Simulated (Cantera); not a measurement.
An adiabatic, constant-volume homogeneous reactor starts with CH4 : O2 : N2 : H2O = 1 : 3.64 : 13.7 : 2.6 (molar parts), equivalence ratio 0.55, at 1800 K and 3750 Torr. Integrator tolerance rtol = 1e-08.

Detailed kinetics in Cantera: GRI-Mech 3.0 (53 species, 325 reactions).

Q: What does this change do: H2O 2.6 to 6.2 parts?

A: 
| quantity | before | after |
|---|---|---|
| time of steepest temperature rise | 25.9 µs | 28.8 µs |
| temperature at 0.400 s | 2715 K | 2578 K |
| equilibrium temperature | 2715 K | 2578 K |
| x(CH4) at 0.400 s | <1e-12 (gas-phase equilibrium <1e-12) | <1e-12 (gas-phase equilibrium <1e-12) |
| x(O2) at 0.400 s | 0.0683 (gas-phase equilibrium 0.0683) | 0.0596 (gas-phase equilibrium 0.0596) |
| x(H2O) at 0.400 s | 0.203 (gas-phase equilibrium 0.203) | 0.319 (gas-phase equilibrium 0.319) |
| x(CH2O) at 0.400 s | 8.09e-11 (gas-phase equilibrium 8.09e-11) | 3.82e-11 (gas-phase equilibrium 3.82e-11) |
| x(NO2) at 0.400 s | 1.91e-5 (gas-phase equilibrium 1.91e-5) | 1.37e-5 (gas-phase equilibrium 1.37e-5) |
| x(CO) at 0.400 s | 0.00601 (gas-phase equilibrium 0.00601) | 0.00314 (gas-phase equilibrium 0.00314) |
| x(H2O2) at 0.400 s | 1.58e-6 (gas-phase equilibrium 1.58e-6) | 1.74e-6 (gas-phase equilibrium 1.74e-6) |
